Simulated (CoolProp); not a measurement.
A single-stage vapour-compression cycle with the fluid: evaporating at 245.15 K (dew point), condensing at 304.15 K (bubble point), superheat 0 K, subcooling 2 K, compressor efficiency 0.65, no pressure losses. The same conditions are run with several fluids, on thermodynamics alone (safety and materials aside).

The numbers come from the reference Helmholtz-energy equation of state of each fluid (1-butene: Lemmon 2005; R236FA: Pan 2012; R115: Lemmon 2016; R1233zd(E): Akasaka 2022; R227EA: Lemmon 2016; vinyl chloride: Thol 2022) in CoolProp.

### Question
Rank 1-butene, R236FA, R115, R1233zd(E), R227EA, vinyl chloride by cooling COP, highest first.

### Answer
vinyl chloride (2.24), R1233zd(E) (2.19), 1-butene (2.17), R236FA (1.99), R227EA (1.82), R115 (1.74)

```tsv
fluid	pressure ratio	discharge temperature (K)	refrigerating effect (kJ/kg)	volumetric capacity (kJ/m³)
1-butene	8.91	338.6	286	322
R236FA	11.4	317.0	104	229
R115	6.47	310.5	62.3	818
R1233zd(E)	13.4	338.2	150	117
R227EA	9.15	306.7	72.8	374
vinyl chloride	8.62	390.4	281	479
```
